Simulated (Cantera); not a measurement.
Feed: 1 mol Ti, 0.24 mol C3H8, 0.8 mol NH3, held at 0.460 bar.

Equilibrium computed with Cantera from the NASA thermochemical tables; the gas is ideal and each condensed phase is pure. Candidate condensed phases: C, C6H6, C7H8, C8H18, Ti, TiC, TiN; 93 gas species. Mutual solubility and eutectic melting of coexisting phases are not modelled. TiN, TiC: taken at fixed stoichiometry. Condensed phases not in the tables: solid solutions among these carbides, nitrides and lower oxides. Kinetics and transport are ignored. All values below are at 1598 K.

Base state: H2 0.924, N2 0.0744, CH4 0.000647, HCN 0.000530, H 7.55e-5, C2H2 (acetylene) 2.49e-5, HNC 1.21e-5 (mole fractions); condensed: C(graphite) + TiC(s) + TiN(s).

**Question.** What changes in the equilibrium state with this change: 0.0013 mol CO2 added?

**Answer.** 
```csv
species,before,after
H2,0.924,0.923
N2,0.0744,0.0744
CO,0,0.00111
CH4,0.000647,0.000645
C2H2 (acetylene),2.49e-5,2.49e-5
HNC,1.21e-5,1.21e-5
H,7.55e-5,7.54e-5
"C(graphite), mol",0.169,0.167
"TiC(s), mol",0.548,0.549
"TiN(s), mol",0.452,0.451
```
Further candidate phases: H2O, TiO, TiO2, Ti2O3, Ti3O5, Ti4O7.
